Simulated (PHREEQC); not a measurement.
## Metal-bearing waste water: speciation

A solution holds 0.0053 mol Al2(SO4)3, 0.00016 mol NiCl2, 0.0016 mol NaF, 0.023 mol NaCl and 0.012 mol Ca(NO3)2 per kg of water, at 22 °C. Closed to the air; pH follows from the charge balance.

The numbers come from PHREEQC with the ion-association model, wateq4f.dat.

Give the saturation index SI = log(IAP/K) of Al(OH)3(a) (Al(OH)3), Gypsum (CaSO4:2H2O), Boehmite (AlOOH), Gibbsite (Al(OH)3), Morenosite (NiSO4:7H2O), before anything precipitates. Which could form?

Al(OH)3(a) -2.09; Gypsum -0.39; Boehmite +0.11; Gibbsite +0.63; Morenosite -4.49. Supersaturated: Boehmite, Gibbsite. (pH 4.06.)

Fluoro complexes past AlF4- and FeF3 are missing from the database.
